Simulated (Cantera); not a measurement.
**Stirred combustor or abatement burner**

A perfectly stirred reactor is fed with C2H6 : O2 : N2 = 1 : 3.57 : 13.4 (molar parts), equivalence ratio 0.98, at 100000 Pa; it is adiabatic with a 500 K inlet, and is followed from long to short residence time, starting on the burning branch (τ in s: 0.021, 0.013, 0.0078, 0.0047, 0.0028, 0.0017, 0.001, 0.00062, 0.00037, 0.00022, 0.00014, 8.1e-05, 4.9e-05).

Detailed kinetics in Cantera: GRI-Mech 3.0 (53 species, 325 reactions).

```json
[
 {"τ (s)": "0.021", "T (K)": "2297", "x C2H6": "6.57e-7", "x O2": "0.0132", "x CO2": "0.0885", "x N2O": "1.87e-7", "x CH3": "3.03e-6", "x HCO": "1.15e-7", "x CO": "0.0182"},
 {"τ (s)": "0.013", "T (K)": "2278", "x C2H6": "1.05e-6", "x O2": "0.0143", "x CO2": "0.0867", "x N2O": "1.78e-7", "x CH3": "4.15e-6", "x HCO": "1.82e-7", "x CO": "0.0197"},
 {"τ (s)": "0.0078", "T (K)": "2252", "x C2H6": "1.70e-6", "x O2": "0.0156", "x CO2": "0.0846", "x N2O": "1.67e-7", "x CH3": "5.76e-6", "x HCO": "2.98e-7", "x CO": "0.0216"},
 {"τ (s)": "0.0047", "T (K)": "2222", "x C2H6": "2.74e-6", "x O2": "0.0170", "x CO2": "0.0823", "x N2O": "1.56e-7", "x CH3": "8.02e-6", "x HCO": "4.85e-7", "x CO": "0.0237"},
 {"τ (s)": "0.0028", "T (K)": "2188", "x C2H6": "4.41e-6", "x O2": "0.0185", "x CO2": "0.0797", "x N2O": "1.46e-7", "x CH3": "1.15e-5", "x HCO": "8.03e-7", "x CO": "0.0260"},
 {"τ (s)": "0.0017", "T (K)": "2153", "x C2H6": "6.96e-6", "x O2": "0.0200", "x CO2": "0.0772", "x N2O": "1.38e-7", "x CH3": "1.65e-5", "x HCO": "1.31e-6", "x CO": "0.0282"},
 {"τ (s)": "0.0010", "T (K)": "2114", "x C2H6": "1.13e-5", "x O2": "0.0217", "x CO2": "0.0745", "x N2O": "1.30e-7", "x CH3": "2.49e-5", "x HCO": "2.19e-6", "x CO": "0.0305"},
 {"τ (s)": "0.00062", "T (K)": "2078", "x C2H6": "1.76e-5", "x O2": "0.0233", "x CO2": "0.0720", "x N2O": "1.24e-7", "x CH3": "3.69e-5", "x HCO": "3.50e-6", "x CO": "0.0326"},
 {"τ (s)": "0.00037", "T (K)": "2039", "x C2H6": "2.88e-5", "x O2": "0.0252", "x CO2": "0.0691", "x N2O": "1.18e-7", "x CH3": "5.76e-5", "x HCO": "5.81e-6", "x CO": "0.0351"},
 {"τ (s)": "0.00022", "T (K)": "1999", "x C2H6": "4.87e-5", "x O2": "0.0274", "x CO2": "0.0657", "x N2O": "1.13e-7", "x CH3": "9.31e-5", "x HCO": "9.73e-6", "x CO": "0.0381"},
 {"τ (s)": "0.00014", "T (K)": "1963", "x C2H6": "8.01e-5", "x O2": "0.0301", "x CO2": "0.0618", "x N2O": "1.08e-7", "x CH3": "0.000147", "x HCO": "1.54e-5", "x CO": "0.0415"},
 {"τ (s)": "8.1e-5", "T (K)": "1910", "x C2H6": "0.000163", "x O2": "0.0351", "x CO2": "0.0544", "x N2O": "9.89e-8", "x CH3": "0.000282", "x HCO": "2.75e-5", "x CO": "0.0478"},
 {"τ (s)": "4.9e-5", "T (K)": "500", "x C2H6": "0.0556", "x O2": "0.199", "x CO2": "<1e-12", "x N2O": "<1e-12", "x CH3": "<1e-12", "x HCO": "<1e-12", "x CO": "<1e-12"}
]
```
x: mole fraction; the columns are a selection and need not sum to one.
